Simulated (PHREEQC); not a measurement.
1 kg of water holding 0.015 mol/kgw KCl, 0.058 mol/kgw MgSO4, 0.56 mol/kgw MgCl2 and 0.28 mol/kgw H3BO3 is evaporated at 25 °C; the solids stay in contact with the brine. The system is closed to CO2. Solids allowed: Arcanite, Bischofite, Brucite, Carnallite, Epsomite, Hexahydrite, Kainite, Kieserite, Leonite, Misenite, Schoenite, Sylvite, Boric_acid,s, KB5O8:4H2O, K2B4O7:4H2O, MgCl2_4H2O. Others were left out.

All values are PHREEQC results (Pitzer model, pitzer.dat), not measurements.

```tsv
water left (kg)	ionic strength	water activity	Bischofite (mol)	Boric_acid,s (mol)	Kieserite (mol)	Carnallite (mol)
1	1.93	0.963	0	0	0	0
0.8219	2.34	0.954	0	0	0	0
0.6755	2.85	0.941	0	0	0	0
0.5552	3.47	0.925	0	0	0	0
0.4563	4.22	0.903	0	0.00748	0	0
0.375	5.14	0.877	0	0.0767	0	0
0.3082	6.25	0.842	0	0.132	0	0
0.2533	7.61	0.794	0	0.174	0	0
0.2082	9.25	0.728	0	0.207	0	0
0.1711	11.3	0.642	0	0.232	0	0
0.1407	13.7	0.531	0	0.249	0	0
0.1146	15.3	0.430	0	0.262	0.0415	0.00247
0.0904	17.6	0.317	0.0199	0.270	0.0554	0.0135
0.04462	17.6	0.317	0.286	0.275	0.0567	0.0143
0.00702	17.6	0.317	0.504	0.279	0.0578	0.0149
```

Boric_acid,s from water left = 0.4563 kg (pH 3.25); Carnallite from water left = 0.1146 kg (pH 1.71); Kieserite from water left = 0.1146 kg (pH 1.71); Bischofite from water left = 0.0904 kg (pH 1.16).

Complexes and solids missing from the database can't appear.
